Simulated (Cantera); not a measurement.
**Premixed flame**

A freely propagating, adiabatic, planar premixed flame of 4.94 % C₂H₄, 20.0 % O₂, 75.1 % N₂, equivalence ratio 0.74, unburnt at 550 K and 100.0 Torr; mixture-averaged transport, grid criteria slope 0.08 and curve 0.16, no radiation.

Model: GRI-Mech 3.0 (53 species, 325 reactions), integrated in Cantera. GRI-Mech 3.0 was tuned for natural gas; its chemistry of ethylene as a main component is partial and can be far from experiment. Burning velocities carry a grid error of a few per cent, more on coarse grids.

```tsv
z (mm)	T (K)	u (m/s)	x C₂H₄	x O₂	x CH₃	x H₂O₂	x NO₂	x C₂H₂
-5.66	550	2.15	0.0494	0.200	<1e-8	<1e-8	<1e-8	<1e-8
-3.77	550	2.15	0.0494	0.200	5.34e-8	5.30e-8	<1e-8	1.74e-8
-2.83	551	2.16	0.0493	0.200	3.15e-7	4.01e-7	<1e-8	1.66e-7
-1.89	559	2.19	0.0491	0.199	2.62e-6	4.11e-6	<1e-8	2.60e-6
-0.944	739	2.93	0.0432	0.185	0.000189	3.18e-5	<1e-8	0.000128
-0.472	1090	4.38	0.0279	0.154	0.000573	3.95e-5	<1e-8	0.000624
0	1467	5.99	0.00844	0.115	0.000636	6.32e-6	<1e-8	0.00104
0.472	1654	6.79	0.000817	0.0894	0.000147	2.31e-7	<1e-8	0.000268
0.944	1697	6.97	3.05e-5	0.0779	1.03e-5	1.12e-7	<1e-8	1.36e-5
1.89	1722	7.05	2.50e-8	0.0693	3.86e-8	1.04e-7	<1e-8	1.29e-8
3.77	1755	7.15	<1e-8	0.0638	<1e-8	9.36e-8	<1e-8	<1e-8
7.55	1796	7.29	<1e-8	0.0613	<1e-8	7.90e-8	<1e-8	<1e-8
15.1	1853	7.49	<1e-8	0.0602	<1e-8	6.12e-8	<1e-8	<1e-8
```
x: mole fraction of selected species; z is measured from the peak of heat release.

- laminar burning velocity: 215 cm/s
- thermal thickness: 1.89 mm
- peak x(CH₃): 0.000714
- peak x(H₂O₂): 4.11e-5
- peak x(C₂H₂): 0.00107
- grid points: 170
